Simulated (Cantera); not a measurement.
Predominance diagram of Cu at 850 K against the partial pressures of O2 and H2O (log10, bar). Standard-state values (1 bar) from the NASA 1993 polynomials, evaluated with Cantera. Candidates: Cu(s), CuO(s), Cu(OH)2(s), Cu2O(s). Only these pure phases compete in this equilibrium. 

```
log p(H2O) \ log p(O2)
        columns: -29, -27.6, -26.1, -24.6, -23.2, -21.8, -20.3, -18.8, -17.4, -16, -14.5, -13, -11.6, -10.2, -8.7, -7.2, -5.8, -4.4, -2.9, -1.4, 0
      0  A A B B B B B B B B B C C C C C D D D D D
   -1.9  B B B B B B B B B B B C C C C C D D D D D
   -3.8  B B B B B B B B B B B C C C C C D D D D D
   -5.7  B B B B B B B B B B B C C C C C D D D D D
   -7.6  B B B B B B B B B B B C C C C C D D D D D
   -9.5  B B B B B B B B B B B C C C C C D D D D D
  -11.5  B B B B B B B B B B B C C C C C D D D D D
  -13.4  B B B B B B B B B B B C C C C C D D D D D
  -15.3  B B B B B B B B B B B C C C C C D D D D D
  -17.2  B B B B B B B B B B B C C C C C D D D D D
  -19.1  B B B B B B B B B B B C C C C C D D D D D
    -21  B B B B B B B B B B B C C C C C D D D D D
```

A: out of reach (another gas would pass 10 bar, or a non-metal would condense); B: Cu(s); C: Cu2O(s); D: CuO(s).
